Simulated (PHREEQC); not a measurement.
Solution (25 °C): 0.21 mol/kgw HCl, 9.1e-05 mol/kgw MnSO4 and 0.17 mol/kgw Na2SO4. Closed to the air; pH follows from the charge balance.

Computed with PHREEQC (ion-association model, wateq4f.dat).

Problem. Give the saturation index SI = log(IAP/K) of Halite (NaCl), Mirabilite (Na2SO4:10H2O), before anything precipitates. Which could form?

Solution. Halite -3.09; Mirabilite -2.24. All of them are undersaturated. (pH 1.11.)

A positive SI says that a solid can form, not how fast.
